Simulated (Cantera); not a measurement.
An adiabatic, constant-volume homogeneous reactor starts with 7.13 % C2H4, 19.5 % O2, 73.4 % N2, at 1075 K and 101000 Pa.

Computed with Cantera and GRI-Mech 3.0 (53 species, 325 reactions). GRI-Mech 3.0 was tuned for natural gas; its chemistry of ethylene as a main component is partial and can be far from experiment.

One state of this run: T (K) = 2923; P (bar) = 2.93; x C2H4 = <1e-12; x O2 = 0.0156; x C2H = <1e-12; x OH = 0.0182; x HCN = 7.58e-9; x CH2 = <1e-12. x: mole fraction; the columns are a selection and need not sum to one.

**Question.** Which value of t (s) does it belong to?
A. 0.0209
B. 5.72e-5
C. 0.00782
D. 0.00293

**Answer.** A, 0.0209
